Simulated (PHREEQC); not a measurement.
Part of a PHREEQC output (ion-association model, phreeqc.dat) (species under 1e-09 mol/kgw left out):

```
Initial solution 1.

-----------------------------Solution composition------------------------------

	Elements           Molality       Moles

	Ca                1.200e-04   1.200e-04
	N(5)              8.840e-03   8.840e-03
	Pb                4.300e-03   4.300e-03

----------------------------Description of solution----------------------------

                                       pH  =   5.123      Charge balance
                                       pe  =   4.000
    Specific Conductance (µS/cm,  25°C)  = 1059
                        Density (g/cm³)  =   0.99829
                               Volume (L)  =   1.00315
                        Activity of water  =   1.000
                 Ionic strength (mol/kgw)  =   1.262e-02
                       Mass of water (kg)  =   1.000e+00
                 Total alkalinity (eq/kg)  =   1.448e-13
                       Temperature (°C)  =  25.00
                  Electrical balance (eq)  =   1.762e-12
 Percent error, 100*(Cat-|An|)/(Cat+|An|)  =   0.00
                               Iterations  =   7
                                  Total H  = 1.110125e+02
                                  Total O  = 5.553275e+01

----------------------------Distribution of species----------------------------

                                               Log       Log       Log    mole V
   Species          Molality    Activity  Molality  Activity     Gamma  cm³/mol

   H+              8.324e-06   7.539e-06    -5.080    -5.123    -0.043      0.00
   OH-             1.509e-09   1.342e-09    -8.821    -8.872    -0.051     -4.02
   H2O             5.551e+01   9.998e-01     1.744    -0.000     0.000     18.07
Ca            1.200e-04
   Ca+2            1.200e-04   7.723e-05    -3.921    -4.112    -0.191    -17.89
N(5)          8.840e-03
   NO3-            8.524e-03   7.569e-03    -2.069    -2.121    -0.052     29.57
   PbNO3+          3.160e-04   2.819e-04    -3.500    -3.550    -0.050     (0)
Pb            4.300e-03
   Pb+2            3.975e-03   2.518e-03    -2.401    -2.599    -0.198    -15.29
   PbNO3+          3.160e-04   2.819e-04    -3.500    -3.550    -0.050     (0)
   PbOH+           7.297e-06   6.510e-06    -5.137    -5.186    -0.050     (0)
   Pb2OH+3         1.025e-06   3.669e-07    -5.989    -6.435    -0.446     (0)

------------------------------Saturation indices-------------------------------

  Phase               SI** log IAP   log K(298 K,   1 atm)

  H2(g)           -18.29    -21.40   -3.10  H2
  H2O(g)           -1.50     -0.00    1.50  H2O
  O2(g)           -46.70    -49.59   -2.89  O2
  Pb(OH)2          -0.50      7.65    8.15  Pb(OH)2

**For a gas, SI = log10(fugacity). Fugacity = pressure * phi / 1 atm.
  For ideal gases, phi = 1.
```

Task: What share of the N does its main species hold, and what mean charge does dissolved N carry?

Result: NO3- holds 96 % of the N; over all its species the charge per N is -0.93.

No solid was allowed to form. Rows of some solids may be left out of the saturation table. The pe isn't typed and stays at its default of 4, so the indices of metals, sulfur and redox gases mean little.
